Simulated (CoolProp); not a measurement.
A simple Rankine cycle with acetone: condensing at 333.15 K, boiler at 1.27 MPa, turbine inlet 549 K, turbine efficiency 0.9, pump efficiency 0.7, no recuperator. Each further row changes one setting.

Model: reference Helmholtz-energy equation of state, Lemmon 2006, in CoolProp. It is a short technical equation, of lower accuracy than the large ones.

```
case                             thermal efficiency (%)  net work (kJ/kg)  heat in (kJ/kg)  turbine exit temperature (K)  volume ratio over the turbine
-------------------------------  ----------------------  ----------------  ---------------  ----------------------------  -----------------------------
as stated                                          17.1               145              851                         459.5                           9.89
condensing temperature 325.15 K                    18.5               161              869                         450.3                           12.8
boiler pressure 0.889 MPa                          14.8               128              859                         473.9                           6.96
turbine efficiency 0.8                             15.1               129              851                         468.7                           10.1
```
